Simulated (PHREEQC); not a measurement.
Polishing slurry liquid: an equilibrium model

Dissolve 9.6 mmol/kgw K2CO3, 0.0092 mmol/kgw H4SiO4 and 23 mmol/kgw KH2PO4 at 25 °C. Closed to the air; pH follows from the charge balance.

Model: ion-association model, wateq4f.dat, run in PHREEQC.

Q: Give the saturation index SI = log(IAP/K) of Quartz (SiO2), Chalcedony (SiO2), SiO2(a) (SiO2), before anything precipitates. Which could form?

A: Quartz -1.05; Chalcedony -1.48; SiO2(a) -2.32. All of them are undersaturated. (pH 6.92.)

H3PO4, which wateq4f.dat lacks, is added to it with the constant of phreeqc.dat.

A positive SI says that a solid can form, not how fast.
